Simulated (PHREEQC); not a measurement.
Dissolve 7.1 mmol/kgw (NH4)2SiF6 at 25 °C. Closed to the air; pH follows from the charge balance.

All values are PHREEQC results (ion-association model, phreeqc.dat), not measurements.

### Question
Give the saturation index SI = log(IAP/K) of SiO2(a) (SiO2), Quartz (SiO2), Chalcedony (SiO2), before anything precipitates. Which could form?

### Answer
SiO2(a) -0.51; Quartz +0.76; Chalcedony +0.33. Supersaturated: Quartz, Chalcedony. (pH 3.18.)

SiF6-2 is the database's only silicon fluoride.

A positive SI says that a solid can form, not how fast.
